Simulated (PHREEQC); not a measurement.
Part of a PHREEQC output (ion-association model, wateq4f.dat) (species under 1e-09 mol/kgw left out):

```
Initial solution 1.

-----------------------------Solution composition------------------------------

	Elements           Molality       Moles

	Mn(2)             1.400e-01   1.400e-01
	Na                1.740e-04   1.740e-04
	Ni                5.100e-02   5.100e-02
	S(6)              1.911e-01   1.911e-01

----------------------------Description of solution----------------------------

                                       pH  =   6.169      Charge balance
                                       pe  =   4.000
                        Activity of water  =   0.995
                 Ionic strength (mol/kgw)  =   3.825e-01
                       Mass of water (kg)  =   1.000e+00
                 Total alkalinity (eq/kg)  =   7.022e-16
                       Temperature (°C)  =  25.00
                  Electrical balance (eq)  =   3.047e-11
 Percent error, 100*(Cat-|An|)/(Cat+|An|)  =   0.00
                               Iterations  =   8
                                  Total H  = 1.110124e+02
                                  Total O  = 5.627057e+01

----------------------------Distribution of species----------------------------

                                               Log       Log       Log    mole V
   Species          Molality    Activity  Molality  Activity     Gamma  cm³/mol

   H+              8.758e-07   6.774e-07    -6.058    -6.169    -0.112      0.00
   OH-             2.248e-08   1.471e-08    -7.648    -7.833    -0.184     (0)
   H2O             5.551e+01   9.951e-01     1.744    -0.002     0.000     18.07
Mn(2)         1.400e-01
   Mn+2            7.145e-02   1.929e-02    -1.146    -1.715    -0.569     (0)
   MnSO4           6.855e-02   7.486e-02    -1.164    -1.126     0.038     (0)
   MnOH+           1.044e-06   7.284e-07    -5.981    -6.138    -0.156     (0)
Na            1.740e-04
   Na+             1.567e-04   1.121e-04    -3.805    -3.950    -0.145     (0)
   NaSO4-          1.733e-05   1.226e-05    -4.761    -4.911    -0.150     (0)
Ni            5.100e-02
   NiSO4           2.676e-02   2.922e-02    -1.573    -1.534     0.038     (0)
   Ni+2            2.412e-02   6.869e-03    -1.618    -2.163    -0.545     (0)
   Ni(SO4)2-2      1.202e-04   3.424e-05    -3.920    -4.465    -0.545     (0)
   NiOH+           1.907e-06   1.393e-06    -5.720    -5.856    -0.136     (0)
   Ni(OH)2         1.357e-09   1.482e-09    -8.867    -8.829     0.038     (0)
S(6)          1.911e-01
   SO4-2           9.552e-02   2.182e-02    -1.020    -1.661    -0.641     (0)
   MnSO4           6.855e-02   7.486e-02    -1.164    -1.126     0.038     (0)
   NiSO4           2.676e-02   2.922e-02    -1.573    -1.534     0.038     (0)
   Ni(SO4)2-2      1.202e-04   3.424e-05    -3.920    -4.465    -0.545     (0)
   NaSO4-          1.733e-05   1.226e-05    -4.761    -4.911    -0.150     (0)
   HSO4-           2.100e-06   1.437e-06    -5.678    -5.842    -0.165     (0)

------------------------------Saturation indices-------------------------------

  Phase               SI** log IAP   log K(298 K,   1 atm)

  Birnessite      -12.64     30.96   43.60  MnO2
  Bunsenite        -2.28     10.17   12.45  NiO
  H2(g)           -20.34    -23.49   -3.15  H2
  H2O(g)           -1.51     -0.00    1.51  H2O
  Hausmannite      -8.83     52.20   61.03  Mn3O4
  Manganite        -4.55     20.79   25.34  MnOOH
  Mirabilite       -8.47     -9.58   -1.11  Na2SO4:10H2O
  MnSO4            -6.04     -3.38    2.67  MnSO4
  Morenosite       -1.48     -3.84   -2.36  NiSO4:7H2O
  Ni(OH)2          -0.63     10.17   10.80  Ni(OH)2
  Ni4(OH)6SO4      -5.31     26.69   32.00  Ni4(OH)6SO4
  Nsutite         -11.61     30.96   42.56  MnO2
  O2(g)           -42.52    -45.41   -2.89  O2
  Pyrochroite      -4.58     10.62   15.20  Mn(OH)2
  Pyrolusite      -10.42     30.96   41.38  MnO2
  Retgersite       -1.80     -3.84   -2.04  NiSO4:6H2O
  Thenardite       -9.38     -9.56   -0.18  Na2SO4

**For a gas, SI = log10(fugacity). Fugacity = pressure * phi / 1 atm.
  For ideal gases, phi = 1.
```

### Question
What share of the Na does its main species hold, and what mean charge does dissolved Na carry?

### Answer
Na+ holds 90 % of the Na; over all its species the charge per Na is 0.80.

This is a speciation only: nothing precipitates in the calculation. Rows of some solids may be left out of the saturation table. The pe isn't typed and stays at its default of 4, so the indices of metals, sulfur and redox gases mean little.
